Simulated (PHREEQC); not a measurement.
PHREEQC input (ion-association model, wateq4f.dat):

```
SOLUTION 1
  temp 25
  units mmol/kgw
  pH 7 charge
  F 8.41
  Si 0.035
  N(-3) 0.07
  B 1.7
END
```

Output (species under 1e-12 mol/kgw left out):

```
Initial solution 1.

-----------------------------Solution composition------------------------------

	Elements           Molality       Moles

	B                 1.700e-03   1.700e-03
	F                 8.410e-03   8.410e-03
	N(-3)             7.000e-05   7.000e-05
	Si                3.500e-05   3.500e-05

----------------------------Description of solution----------------------------

                                       pH  =   2.693      Charge balance
                                       pe  =   4.000
                        Activity of water  =   1.000
                 Ionic strength (mol/kgw)  =   2.233e-03
                       Mass of water (kg)  =   1.000e+00
                 Total alkalinity (eq/kg)  =  -8.340e-03
                       Temperature (°C)  =  25.00
                  Electrical balance (eq)  =  -5.858e-13
 Percent error, 100*(Cat-|An|)/(Cat+|An|)  =  -0.00
                               Iterations  =  18
                                  Total H  = 1.110199e+02
                                  Total O  = 5.550827e+01

----------------------------Distribution of species----------------------------

                                               Log       Log       Log    mole V
   Species          Molality    Activity  Molality  Activity     Gamma  cm³/mol

   H+              2.129e-03   2.028e-03    -2.672    -2.693    -0.021      0.00
   OH-             5.203e-12   4.936e-12   -11.284   -11.307    -0.023     (0)
   H2O             5.551e+01   9.999e-01     1.744    -0.000     0.000     18.07
B             1.700e-03
   BF4-            9.239e-04   8.758e-04    -3.034    -3.058    -0.023     (0)
   H3BO3           6.084e-04   6.087e-04    -3.216    -3.216     0.000     (0)
   BF3OH-          1.146e-04   1.087e-04    -3.941    -3.964    -0.023     (0)
   BF2(OH)2-       5.285e-05   5.010e-05    -4.277    -4.300    -0.023     (0)
   BF(OH)3-        2.493e-07   2.364e-07    -6.603    -6.626    -0.023     (0)
   H2BO3-          1.822e-10   1.727e-10    -9.739    -9.763    -0.023     (0)
F             8.410e-03
   HF              2.965e-03   2.966e-03    -2.528    -2.528     0.000     (0)
   F-              1.028e-03   9.754e-04    -2.988    -3.011    -0.023     (0)
   BF4-            9.239e-04   8.758e-04    -3.034    -3.058    -0.023     (0)
   BF3OH-          1.146e-04   1.087e-04    -3.941    -3.964    -0.023     (0)
   BF2(OH)2-       5.285e-05   5.010e-05    -4.277    -4.300    -0.023     (0)
   SiF6-2          3.375e-05   2.747e-05    -4.472    -4.561    -0.089     (0)
   H2F2            2.292e-05   2.293e-05    -4.640    -4.640     0.000     (0)
   HF2-            1.170e-05   1.110e-05    -4.932    -4.955    -0.023     (0)
   BF(OH)3-        2.493e-07   2.364e-07    -6.603    -6.626    -0.023     (0)
N(-3)         7.000e-05
   NH4+            7.000e-05   6.644e-05    -4.155    -4.178    -0.023     (0)
   NH3             1.867e-11   1.867e-11   -10.729   -10.729     0.000     (0)
Si            3.500e-05
   SiF6-2          3.375e-05   2.747e-05    -4.472    -4.561    -0.089     (0)
   H4SiO4          1.245e-06   1.246e-06    -5.905    -5.905     0.000     (0)

------------------------------Saturation indices-------------------------------

  Phase               SI** log IAP   log K(298 K,   1 atm)

  Chalcedony       -2.35     -5.90   -3.55  SiO2
  Cristobalite     -2.32     -5.90   -3.59  SiO2
  H2(g)           -13.39    -16.54   -3.15  H2
  H2O(g)           -1.51     -0.00    1.51  H2O
  NH3(g)          -12.50    -10.73    1.77  NH3
  O2(g)           -56.42    -59.31   -2.89  O2
  Quartz           -1.92     -5.90   -3.98  SiO2
  Silicagel        -2.89     -5.90   -3.02  SiO2
  SiO2(a)          -3.19     -5.90   -2.71  SiO2

**For a gas, SI = log10(fugacity). Fugacity = pressure * phi / 1 atm.
  For ideal gases, phi = 1.
```

Precipitation was switched off in this run. Complexes and solids missing from the database can't appear. SiF6-2 is the database's only silicon fluoride. Real BF4- forms and hydrolyses slowly; the run takes it at equilibrium. Rows of some solids may be left out of the saturation table. The pe isn't typed and stays at its default of 4, so the indices of metals, sulfur and redox gases mean little.
